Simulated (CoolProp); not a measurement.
A single-stage vapour-compression cycle with the fluid: evaporating at 262.15 K (dew point), condensing at 285.15 K (bubble point), superheat 0 K, subcooling 0 K, compressor efficiency 0.75, no pressure losses. The same conditions are run with several fluids, on thermodynamics alone (safety and materials aside).

Model: reference Helmholtz-energy equation of state of each fluid (R143a: Lemmon and Jacobsen 2000; nitrous oxide: Lemmon 2006; R1234ze(E): Thol 2016; R142b: Lemmon 2006; 1-butene: Lemmon 2005; R124: de Vries 1995), in CoolProp.

```tsv
fluid	cooling COP	pressure ratio	discharge temperature (K)	refrigerating effect (kJ/kg)	volumetric capacity (kJ/m³)
R143a	7.47	2.04	294.0	164	3130
nitrous oxide	6.57	1.80	308.6	207	12700
R1234ze(E)	7.71	2.33	290.6	161	1260
R142b	7.88	2.36	296.0	195	880
1-butene	7.90	2.34	295.0	346	778
R124	7.77	2.38	291.2	140	970
```
